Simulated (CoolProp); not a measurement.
n-dodecane at 358.12 K and 0.906 MPa flows at 1.8 m/s in a round tube of 4.6 mm bore and 0.25 µm roughness, fully developed (64/Re and Nu = 3.66 if laminar; Colebrook and Gnielinski if turbulent). Each further row changes one setting.

The numbers come from the reference Helmholtz-energy equation of state, Lemmon 2004 in CoolProp. It is a short technical equation, of lower accuracy than the large ones.

| case | Reynolds number | Darcy friction factor | pressure drop (Pa/m) | heat-transfer coefficient (W/(m² K)) | mass flow (kg/h) |
|---|---|---|---|---|---|
| as stated | (withheld) | 0.0312 | 7720 | 2470 | 75.6 |
| velocity 3.6 m/s | 19300 | 0.0262 | (withheld) | 4680 | (withheld) |
| diameter 9.2 mm | 19300 | 0.0262 | 3230 | 2340 | 302 |

Problem. Some entries are withheld; supply them.

Solution. 
- as stated, Reynolds number: 9670
- velocity 3.6 m/s, pressure drop (Pa/m): 25900
- velocity 3.6 m/s, mass flow (kg/h): 151

Viscosity comes from a separate model (Huber 2004). Thermal conductivity comes from a separate model (Huber 2004).
